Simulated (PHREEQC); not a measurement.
Part of a PHREEQC output (ion-association model, phreeqc.dat) (species under 1e-09 mol/kgw left out):

```
Initial solution 1.

-----------------------------Solution composition------------------------------

	Elements           Molality       Moles

	Cl                1.880e-02   1.880e-02
	Mg                1.200e-02   1.200e-02
	Na                3.600e-03   3.600e-03
	S(6)              1.380e-02   1.380e-02
	Sr                9.400e-03   9.400e-03

----------------------------Description of solution----------------------------

                                       pH  =   6.266      Charge balance
                                       pe  =   4.000
    Specific Conductance (µS/cm,  69°C)  = 7099
                        Density (g/cm³)  =   0.98120
                               Volume (L)  =   1.02241
                        Activity of water  =   0.999
                 Ionic strength (mol/kgw)  =   5.117e-02
                       Mass of water (kg)  =   1.000e+00
                 Total alkalinity (eq/kg)  =   7.227e-18
                       Temperature (°C)  =  69.00
                  Electrical balance (eq)  =   6.120e-16
 Percent error, 100*(Cat-|An|)/(Cat+|An|)  =   0.00
                               Iterations  =   7
                                  Total H  = 1.110124e+02
                                  Total O  = 5.556142e+01

----------------------------Distribution of species----------------------------

                                               Log       Log       Log    mole V
   Species          Molality    Activity  Molality  Activity     Gamma  cm³/mol

   H+              6.433e-07   5.415e-07    -6.192    -6.266    -0.075      0.00
   OH-             3.568e-07   2.838e-07    -6.448    -6.547    -0.099     -3.87
   H2O             5.551e+01   9.992e-01     1.744    -0.000     0.000     18.42
Cl            1.880e-02
   Cl-             1.880e-02   1.501e-02    -1.726    -1.824    -0.098     18.07
Mg            1.200e-02
   Mg+2            6.882e-03   3.109e-03    -2.162    -2.507    -0.345    -22.83
   MgSO4           5.117e-03   5.178e-03    -2.291    -2.286     0.005      6.86
   MgOH+           8.065e-07   6.642e-07    -6.093    -6.178    -0.084     (0)
Na            3.600e-03
   Na+             3.540e-03   2.865e-03    -2.451    -2.543    -0.092      0.16
   NaSO4-          5.951e-05   4.845e-05    -4.225    -4.315    -0.089     12.44
S(6)          1.380e-02
   SO4-2           6.162e-03   2.646e-03    -2.210    -2.577    -0.367     16.79
   MgSO4           5.117e-03   5.178e-03    -2.291    -2.286     0.005      6.86
   SrSO4           2.461e-03   2.490e-03    -2.609    -2.604     0.005     25.25
   NaSO4-          5.951e-05   4.845e-05    -4.225    -4.315    -0.089     12.44
   HSO4-           5.204e-07   4.190e-07    -6.284    -6.378    -0.094     41.65
Sr            9.400e-03
   Sr+2            6.939e-03   3.073e-03    -2.159    -2.512    -0.354    -18.12
   SrSO4           2.461e-03   2.490e-03    -2.609    -2.604     0.005     25.25

------------------------------Saturation indices-------------------------------

  Phase               SI** log IAP   log K(342 K,   1 atm)

  Celestite         1.84     -5.09   -6.93  SrSO4
  H2(g)           -20.71    -23.85   -3.14  H2
  H2O(g)           -0.53     -0.00    0.53  H2O
  Halite           -5.97     -4.37    1.60  NaCl
  O2(g)           -29.22    -32.31   -3.09  O2

**For a gas, SI = log10(fugacity). Fugacity = pressure * phi / 1 atm.
  For ideal gases, phi = 1.
```

What share of the S does its main species hold, and what mean charge does dissolved S carry?

SO4-2 holds 45 % of the S; over all its species the charge per S is -0.90.

No solid was allowed to form. Saturation is exceeded, for instance for Celestite; the values hold only as long as no solid forms. At this temperature some constants are extrapolated from 25 °C, and those without enthalpy data are left unchanged. Rows of some solids may be left out of the saturation table. The pe isn't typed and stays at its default of 4, so the indices of metals, sulfur and redox gases mean little. Solids whose constants lack an enthalpy keep their 25 °C log K in the table.
